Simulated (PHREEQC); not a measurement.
Part of a PHREEQC output (Pitzer model, pitzer.dat) (species under 1e-09 mol/kgw left out):

```
Initial solution 1.

-----------------------------Solution composition------------------------------

	Elements           Molality       Moles

	Ca                1.475e-03   1.475e-03
	Cl                3.582e-02   3.582e-02
	K                 1.253e-03   1.253e-03
	Mg                1.551e-03   1.551e-03
	Mn                1.123e-03   1.123e-03
	Na                8.308e-02   8.308e-02
	S(6)              3.904e-02   3.904e-02
	Sr                4.143e-05   4.143e-05

----------------------------Description of solution----------------------------

                                       pH  =   2.000
                                       pe  =   4.000
    Specific Conductance (µS/cm,  55°C)  = 22540
                        Density (g/cm³)  =   0.99110
                               Volume (L)  =   1.01622
                        Activity of water  =   0.997
                 Ionic strength (mol/kgw)  =   1.271e-01
                       Mass of water (kg)  =   1.000e+00
                 Total alkalinity (eq/kg)  =  -3.095e-02
                       Temperature (°C)  =  55.00
                  Electrical balance (eq)  =   9.771e-03
 Percent error, 100*(Cat-|An|)/(Cat+|An|)  =   4.82
                               Iterations  =   8
                         Gamma iterations  =   4
                      Osmotic coefficient  =   0.88060
                         Density of water  =   0.98569
                                  Total H  = 1.110434e+02
                                  Total O  = 5.566236e+01

----------------------------Distribution of species----------------------------

                                                    MacInnes  MacInnes
                                MacInnes       Log       Log       Log    mole V
   Species          Molality    Activity  Molality  Activity     Gamma  cm³/mol

   H+              1.348e-02   1.000e-02    -1.870    -2.000    -0.130      0.00
   H2O             5.551e+01   9.972e-01     1.744    -0.001     0.000     18.28
Ca            1.475e-03
   Ca+2            1.475e-03   3.273e-04    -2.831    -3.485    -0.654    -17.26
Cl            3.582e-02
   Cl-             3.582e-02   2.660e-02    -1.446    -1.575    -0.129     18.55
K             1.253e-03
   K+              1.253e-03   9.241e-04    -2.902    -3.034    -0.132      9.97
Mg            1.551e-03
   Mg+2            1.551e-03   3.982e-04    -2.809    -3.400    -0.591    -22.00
Mn            1.123e-03
   Mn+2            1.123e-03   2.627e-04    -2.950    -3.580    -0.631    -17.99
Na            8.308e-02
   Na+             8.308e-02   6.240e-02    -1.081    -1.205    -0.124      0.01
S(6)          3.904e-02
   SO4-2           2.156e-02   5.715e-03    -1.666    -2.243    -0.577     17.29
   HSO4-           1.747e-02   1.304e-02    -1.758    -1.885    -0.127     41.73
Sr            4.143e-05
   Sr+2            4.143e-05   9.017e-06    -4.383    -5.045    -0.662    -17.54

------------------------------Saturation indices-------------------------------

  Phase               SI** log IAP   log K(328 K,   1 atm)

  Arcanite         -6.71     -8.31   -1.60  K2SO4
  Bischofite      -10.78     -6.56    4.22  MgCl2:6H2O
  Brucite         -15.12    -25.67  -10.55  Mg(OH)2
  Carnallite      -15.60    -11.17    4.44  KMgCl3:6H2O
  Celestite        -0.45     -7.29   -6.83  SrSO4
  Epsomite         -3.98     -5.65   -1.67  MgSO4:7H2O
  Glaserite       -11.39    -14.79   -3.40  NaK3(SO4)2
  Glauberite       -4.64    -10.38   -5.74  Na2Ca(SO4)2
  Goergeyite       -8.30    -36.95  -28.66  K2Ca5(SO4)6H2O
  Gypsum           -1.05     -5.73   -4.68  CaSO4:2H2O
  H2O(g)           -0.81     -0.00    0.81  H2O
  Halite           -4.40     -2.78    1.62  NaCl
  Hexahydrite      -4.00     -5.65   -1.65  MgSO4:6H2O
  Kainite         -10.06    -10.26   -0.19  KMgClSO4:3H2O
  Kieserite        -4.76     -5.64   -0.88  MgSO4:H2O
  Leonhardite      -4.76     -5.65   -0.89  MgSO4:4H2O
  Leonite          -9.98    -13.96   -3.98  K2Mg(SO4)2:4H2O
  MgCl2_2H2O      -18.84     -6.55   12.29  MgCl2:2H2O
  MgCl2_4H2O      -12.93     -6.56    6.37  MgCl2:4H2O
  Mirabilite       -4.43     -4.66   -0.24  Na2SO4:10H2O
  Misenite        -41.17    -51.98  -10.81  K8H6(SO4)7
  Pentahydrite     -4.36     -5.65   -1.28  MgSO4:5H2O
  Polyhalite      -11.67    -25.41  -13.74  K2MgCa2(SO4)4:2H2O
  Portlandite     -20.57    -25.76   -5.19  Ca(OH)2
  Schoenite        -9.63    -13.96   -4.33  K2Mg(SO4)2:6H2O
  Sylvite          -5.76     -4.61    1.15  KCl
  Syngenite        -7.09    -14.04   -6.95  K2Ca(SO4)2:H2O
  Thenardite       -4.20     -4.65   -0.45  Na2SO4

**For a gas, SI = log10(fugacity). Fugacity = pressure * phi / 1 atm.
  For ideal gases, phi = 1.
```

### Question
What share of the S does its main species hold, and what mean charge does dissolved S carry?

### Answer
SO4-2 holds 55 % of the S; over all its species the charge per S is -1.55.

This is a speciation only: nothing precipitates in the calculation. Complexes and solids missing from the database can't appear. Constants without temperature data keep their 25 °C values here. Rows of some solids may be left out of the saturation table. The pe isn't typed and stays at its default of 4, so the indices of metals, sulfur and redox gases mean little. Solids whose constants lack an enthalpy keep their 25 °C log K in the table.
